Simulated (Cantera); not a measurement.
Input: 1 mol SiH4, 0.77 mol N2O, 72 mol N2, held at 0.133 bar.

These are equilibrium values from Cantera (NASA tables, ideal gas, pure condensed phases), not measurements of a reactor. Candidate condensed phases: H2O, Si, SiO2, Si2N2O, Si3N4; 35 gas species. Mutual solubility and eutectic melting of coexisting phases are not modelled. The tables hold silica as quartz up to 1696 K and as liquid above; real silica turns to tridymite and cristobalite and melts near 1996 K. Rates play no part.

Over these rows the condensed part is SiO2(β-quartz) + Si2N2O(s). Partial pressures as log10 of bar:

| T (K) | 1000/T (1/K) | log p SiO | log p N2 | log p H2 |
|---|---|---|---|---|
| 1548 | 0.6460 | -4.82 | -0.89 | -2.45 |
| 1573 | 0.6357 | -4.55 | -0.89 | -2.45 |
| 1598 | 0.6258 | -4.29 | -0.89 | -2.45 |
| 1623 | 0.6161 | -4.04 | -0.89 | -2.45 |
| 1648 | 0.6068 | ? | -0.89 | -2.45 |
| 1673 | 0.5977 | -3.56 | -0.89 | -2.45 |

### Question
Fit log p(SiO) = a + b·(1000/T) to the five rows, give the apparent enthalpy, and predict the row at 1648 K.

### Answer
Means: 1000/T = 0.6243, log p = -4.252. Sxy = -0.035925, Sxx = 0.0013779, so b = -26.07 and a = -4.252 − (-26.07)×0.6243 = 12.02.
Apparent enthalpy: −19.145 × (-26.07) = 499 kJ/mol. With the condensed phases at unit activity, 1/3 SiO2(β-quartz) + 1/3 Si2N2O(s) = SiO(g) + 1/3 N2(g) links this pressure to the main gases: over the six rows their terms move log p by +0.00 in all, so the slope is close to that reaction's ΔH°. The five rows lie within 0.01 of the line.
Prediction at 1648 K: 12.02 + (-26.07)×0.6068 = -3.80. The computed value is -3.79, 0.01 from the line.
